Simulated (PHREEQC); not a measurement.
0.31 g of hydrous ferric oxide (600 m²/g; 0.2 weak and 0.005 strong sites per Fe, Dzombak-Morel constants, diffuse double layer) in 1 kg of water with 0.05 mol/kgw of an inert sodium salt and 0.0017 mol CdCl2 and 0.00011 mol NiCl2, at 25 °C; the pH is set by adding NaOH or the inert anion's acid. Oxygen alone is held at its pressure in air (log pO2 = -0.68). CO2 from the air is kept out. Nothing may precipitate in this run.

Base run: PHREEQC, ion-association model, wateq4f.dat. Each further column changes one thing. The table gives Cd sorbed (%).

```csv
pH,base,no electrostatic term (-no_edl),background salt from 0.05 to 0.005 mol/kgw,oxide from 0.31 to 1.6 g/kgw,0.0029 mol/kgw ZnCl2 added
3,0.0,0.0,0.0,0.0,0.0
3.67,0.0,0.0,0.0,0.0,0.0
4.33,0.0,0.0,0.0,0.2,0.0
5,0.3,0.5,0.3,1.8,0.1
5.67,1.0,1.3,1.0,5.0,0.2
6.33,2.5,6.5,2.4,12.1,0.7
7,9.1,26.2,8.7,40.5,1.2
7.67,16.6,35.9,15.6,72.5,1.5
8.33,20.2,37.4,18.7,90.7,2.0
9,21.3,37.8,19.6,97.6,6.3
9.67,21.9,38.5,20.5,99.4,17.2
10.33,22.7,40.4,21.5,99.6,21.6
11,22.1,39.3,21.4,99.1,21.8
```

In at least one series the solution becomes supersaturated in solids that the run did not let form, among them Cd(OH)2, CdOHCl, Ni(OH)2. The oxide is taken as insoluble; below pH 4 it would dissolve.
